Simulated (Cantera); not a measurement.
Cantera run:

```python
import numpy as np
import cantera as ct

gas_names = [...]  # 91 gases of nasa_gas.yaml made of C, Cl, H
cond_names = """
    C(gr) C6H6(L) C7H8(L) C8H18(L),n-octa
""".split()


# ... load() reads the species with a 1 bar reference pressure and builds the phases ...
atoms = {
    'CCl4': {'C': 1, 'CL': 4},
    'H2': {'H': 2},
}
top_T = {'C(gr)': 4500}  # K; cautious upper limits of use, not melting points


# ... equilibrate(T, P, feed) seeds the gas with the atoms and calls Mixture.equilibrate('TP', solver="vcs", rtol=1e-11, max_steps=5000) ...
results = []
T = 1798.15  # K
P = 10000  # Pa
for m in [0.42, 0.95, 1.5, 2, 2.5, 3.1, 3.6, 4.1, 4.7]:
    feed = {'CCl4': 1, 'H2': m}  # mol
    mix = equilibrate(T, P, feed)
    results.append((T, P, feed, dict(zip(mix.species_names, mix.species_moles))))

top = {s: max(r[3][s] / sum(r[3][g] for g in gas_names) for r in results) for s in gas_names}
cols = sorted((s for s in top if top[s] > 1e-05), key=lambda s: -top[s])[:8]
seen = [c for c in cond_names if any(r[3].get(c, 0) > 1e-12 for r in results)]
print("log10 of partial pressures in bar; condensed amounts in mol")
print(f"{'n(H2)':>10s}" + "".join(f"{s[:9]:>10s}" for s in cols + seen))
for T, P, feed, n in results:
    ng = sum(n[g] for g in gas_names)
    print(f"{feed['H2']:10.4g}" + "".join(f"{np.log10(max(n[s] / ng * P / 1e5, 1e-99)):10.3f}" for s in cols)
          + "".join(f"{n.get(c, 0):10.4g}" for c in seen))
```

Result:

```
log10 of partial pressures in bar; condensed amounts in mol
     n(H2)       HCL        CL        H2       CL2         H C2H2,acet     C2CL2       CH4     C(gr)
      0.42    -1.582    -1.308    -7.685    -1.608    -7.295   -11.448    -5.414   -18.481    0.9997
      0.95    -1.273    -1.462    -6.761    -1.915    -6.833   -10.524    -5.721   -16.634    0.9999
       1.5    -1.110    -1.727    -5.902    -2.446    -6.404    -9.665    -6.252   -14.916         1
         2    -1.007    -2.953    -3.247    -4.897    -5.076    -7.010    -8.703    -9.606         1
       2.5    -1.053    -3.646    -1.951    -6.284    -4.428    -5.714   -10.090    -7.014    0.9998
       3.1    -1.107    -3.843    -1.666    -6.677    -4.286    -5.428   -10.483    -6.443    0.9996
       3.6    -1.147    -3.944    -1.544    -6.879    -4.225    -5.307   -10.685    -6.199    0.9994
       4.1    -1.184    -4.021    -1.463    -7.034    -4.184    -5.226   -10.840    -6.038    0.9992
       4.7    -1.225    -4.096    -1.395    -7.184    -4.150    -5.158   -10.990    -5.901     0.999
```

Method: chemical equilibrium by Gibbs-energy minimisation in Cantera with the NASA 1993 tables (ideal gas, pure condensed phases).
